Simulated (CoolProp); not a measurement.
The fluid at 342.27 K and 0.248 MPa is throttled through a valve to 0.109 MPa with no heat exchange. The same conditions are run with several fluids, on thermodynamics alone (safety and materials aside).

Computed with CoolProp (reference Helmholtz-energy equation of state of each fluid (nitrogen: Span 2000; R1234ze(E): Thol 2016; isobutane: Bücker 2006; chloromethane (R40): Thol 2014; cyclopropane: Polt 1992)). The equations of Platzer and Polt are older, rougher fits.

| fluid | temperature change (K) | final density (kg/m³) |
|---|---|---|
| nitrogen | -0.2 | 1.07 |
| R1234ze(E) | -1.9 | 4.46 |
| isobutane | -2.0 | 2.28 |
| chloromethane (R40) | -3.3 | 1.98 |
| cyclopropane | -2.0 | 1.64 |
